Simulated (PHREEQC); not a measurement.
PHREEQC input (ion-association model, phreeqc.dat):

```
SOLUTION 1
  temp 25
  units mol/kgw
  pH 7 charge
  P 0.1375
  K 0.2825
  C(4) 0.0016
END
```

Output (species under 1e-08 mol/kgw left out):

```
Initial solution 1.

-----------------------------Solution composition------------------------------

	Elements           Molality       Moles

	C(4)              1.600e-03   1.600e-03
	K                 2.825e-01   2.825e-01
	P                 1.375e-01   1.375e-01

----------------------------Description of solution----------------------------

                                       pH  =  10.004      Charge balance
                                       pe  =   4.000
    Specific Conductance (µS/cm,  25°C)  = 21580
                        Density (g/cm³)  =   1.01717
                               Volume (L)  =   1.00705
                        Activity of water  =   0.993
                 Ionic strength (mol/kgw)  =   4.035e-01
                       Mass of water (kg)  =   1.000e+00
                 Total alkalinity (eq/kg)  =   1.450e-01
                       Total CO2 (mol/kg)  =   1.600e-03
                       Temperature (°C)  =  25.00
                  Electrical balance (eq)  =  -9.315e-16
 Percent error, 100*(Cat-|An|)/(Cat+|An|)  =  -0.00
                               Iterations  =  10
                                  Total H  = 1.111459e+02
                                  Total O  = 5.606117e+01

----------------------------Distribution of species----------------------------

                                               Log       Log       Log    mole V
   Species          Molality    Activity  Molality  Activity     Gamma  cm³/mol

   OH-             1.562e-04   1.015e-04    -3.806    -3.993    -0.187     -3.10
   H2O             5.551e+01   9.931e-01     1.744    -0.003     0.000     18.07
C(4)          1.600e-03
   CO3-2           9.210e-04   2.264e-04    -3.036    -3.645    -0.609     -2.80
   HCO3-           6.789e-04   4.781e-04    -3.168    -3.321    -0.152     26.18
   CO2             9.766e-08   1.072e-07    -7.010    -6.970     0.040     34.43
K             2.825e-01
   K+              2.689e-01   1.772e-01    -0.570    -0.752    -0.181      9.50
   KHPO4-          1.356e-02   9.545e-03    -1.868    -2.020    -0.152     39.14
P             1.375e-01
   HPO4-2          1.190e-01   2.763e-02    -0.924    -1.559    -0.634      8.99
   KHPO4-          1.356e-02   9.545e-03    -1.868    -2.020    -0.152     39.14
   PO4-3           4.885e-03   1.258e-04    -2.311    -3.900    -1.589    -18.51
   H2PO4-          6.257e-05   4.406e-05    -4.204    -4.356    -0.152     34.23

------------------------------Saturation indices-------------------------------

  Phase               SI** log IAP   log K(298 K,   1 atm)

  CO2(g)           -5.50     -6.97   -1.47  CO2
  H2(g)           -28.06    -31.16   -3.10  H2
  H2O(g)           -1.51     -0.00    1.50  H2O
  O2(g)           -27.18    -30.07   -2.89  O2

**For a gas, SI = log10(fugacity). Fugacity = pressure * phi / 1 atm.
  For ideal gases, phi = 1.
```

Precipitation was switched off in this run. Rows of some solids may be left out of the saturation table. The pe isn't typed and stays at its default of 4, so the indices of metals, sulfur and redox gases mean little. The printed conductance leaves out ions that have no diffusion coefficient in the database.
